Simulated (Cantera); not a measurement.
Standard-state values (1 bar) from the NASA 1993 polynomials, evaluated with Cantera. Values are per mole of reaction as written; species without (g) are pure solids or liquids, kept so even where they would boil at 1 bar. NbO: taken at fixed stoichiometry.

NbO + 2 OH(g) → NbO2(g) + H2O(g), with ΔH° = -100.9 kJ and ΔS° = 48.1 J/K at 300 K.

How far is the shortcut ΔG° ≈ ΔH°(300 K) − T·ΔS°(300 K) from the full temperature-dependent value at 1148, 1348, 1548, 1748, 1948 K?


```csv
T (K),shortcut (kJ),full (kJ),difference (kJ),difference in log10 K
1148,-156.1,-142.5,-13.6,0.62
1348,-165.7,-146.8,-18.9,0.73
1548,-175.3,-150.7,-24.6,0.83
1748,-185.0,-154.1,-30.9,0.92
1948,-194.6,-157.0,-37.6,1.01
```
The shortcut ignores the heat-capacity change of the reaction.
